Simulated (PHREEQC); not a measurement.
# Acid mine or pickling water

Synthetic water in mmol/kgw, 94 °C, pH 4.12, pe 8.1:

```csv
constituent,mmol/kgw
Na,5.79
K,0.588
Ca,19.9
Mg,0.57
Cl,7.4
S(6),19.9
N(5),0.0397
Pb,0.209
Si,0.138
F,0.154
```

Cl is adjusted to close the charge balance.
Valence states are taken as typed.

Equilibrium calculation in PHREEQC: ion-association model, wateq4f.dat.

Give the saturation index SI = log(IAP/K) of Pb(OH)2 (Pb(OH)2), Larnakite (PbO:PbSO4), Epsomite (MgSO4:7H2O), Chalcedony (SiO2), PbF2 (PbF2), Gypsum (CaSO4:2H2O), before anything precipitates. Which could form?

Pb(OH)2 -2.48; Larnakite -1.93; Epsomite -4.67; Chalcedony -0.95; PbF2 -5.17; Gypsum +0.17. Supersaturated: Gypsum. (pH 4.12.)

Constants without temperature data keep their 25 °C values here. SiF6-2 is the database's only silicon fluoride.
